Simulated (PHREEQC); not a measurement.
Part of a PHREEQC output (ion-association model, phreeqc.dat) (species under 1e-09 mol/kgw left out):

```
Initial solution 1.

-----------------------------Solution composition------------------------------

	Elements           Molality       Moles

	F                 5.059e-01   5.059e-01
	N(-3)             1.580e-01   1.580e-01
	S(6)              1.800e-04   1.800e-04
	Si                7.900e-02   7.900e-02
	Tma               2.300e-02   2.300e-02

----------------------------Description of solution----------------------------

                                       pH  =   3.428      Charge balance
                                       pe  =   4.000
    Specific Conductance (µS/cm,  25°C)  = 10109
                        Density (g/cm³)  =   1.00689
                               Volume (L)  =   1.00946
                        Activity of water  =   0.995
                 Ionic strength (mol/kgw)  =   2.605e-01
                       Mass of water (kg)  =   1.000e+00
                 Total alkalinity (eq/kg)  =  -3.253e-01
                       Temperature (°C)  =  25.00
                  Electrical balance (eq)  =  -1.997e-10
 Percent error, 100*(Cat-|An|)/(Cat+|An|)  =  -0.00
                               Iterations  =   9
                                  Total H  = 1.116537e+02
                                  Total O  = 5.550694e+01

----------------------------Distribution of species----------------------------

                                               Log       Log       Log    mole V
   Species          Molality    Activity  Molality  Activity     Gamma  cm³/mol

   H+              4.736e-04   3.730e-04    -3.325    -3.428    -0.104      0.00
   H2O             5.551e+01   9.950e-01     1.744    -0.002     0.000     18.07
F             5.059e-01
   SiF6-2          7.900e-02   2.144e-02    -1.102    -1.669    -0.566     44.38
   F-              2.243e-02   1.537e-02    -1.649    -1.813    -0.164     -0.86
   HF              8.097e-03   8.598e-03    -2.092    -2.066     0.026     12.50
   HF2-            6.880e-04   5.071e-04    -3.162    -3.295    -0.132     22.51
N(-3)         1.580e-01
   NH4+            1.579e-01   1.035e-01    -0.802    -0.985    -0.183     18.28
   NH4SO4-         5.782e-05   4.262e-05    -4.238    -4.370    -0.132     38.69
   NH3             1.490e-07   1.582e-07    -6.827    -6.801     0.026     24.42
S(6)          1.800e-04
   SO4-2           1.206e-04   3.195e-05    -3.919    -4.495    -0.577     16.32
   NH4SO4-         5.782e-05   4.262e-05    -4.238    -4.370    -0.132     38.69
   HSO4-           1.572e-06   1.159e-06    -5.804    -5.936    -0.132     40.71
Si            7.900e-02
   SiF6-2          7.900e-02   2.144e-02    -1.102    -1.669    -0.566     44.38
   H4SiO4          5.123e-08   5.440e-08    -7.290    -7.264     0.026     52.08
Tma           2.300e-02
   Tma+            2.300e-02   1.607e-02    -1.638    -1.794    -0.156     (0)

------------------------------Saturation indices-------------------------------

  Phase               SI** log IAP   log K(298 K,   1 atm)

  Chalcedony       -3.71     -7.26   -3.55  SiO2
  H2(g)           -14.91    -18.01   -3.10  H2
  H2O(g)           -1.50     -0.00    1.50  H2O
  NH3(g)           -8.60     -6.80    1.80  NH3
  O2(g)           -53.48    -56.37   -2.89  O2
  Quartz           -3.28     -7.26   -3.98  SiO2
  SiO2(a)          -4.55     -7.26   -2.71  SiO2

**For a gas, SI = log10(fugacity). Fugacity = pressure * phi / 1 atm.
  For ideal gases, phi = 1.
```

What share of the F does its main species hold, and what mean charge does dissolved F carry?

SiF6-2 holds 94 % of the F; over all its species the charge per F is -0.36.

Precipitation was switched off in this run. (CH3)4N+ isn't in the database: it is added as a free cation with an ion size of 4 Å. SiF6-2 is the database's only silicon fluoride. Rows of some solids may be left out of the saturation table. The pe isn't typed and stays at its default of 4, so the indices of metals, sulfur and redox gases mean little. The printed conductance leaves out ions that have no diffusion coefficient in the database.
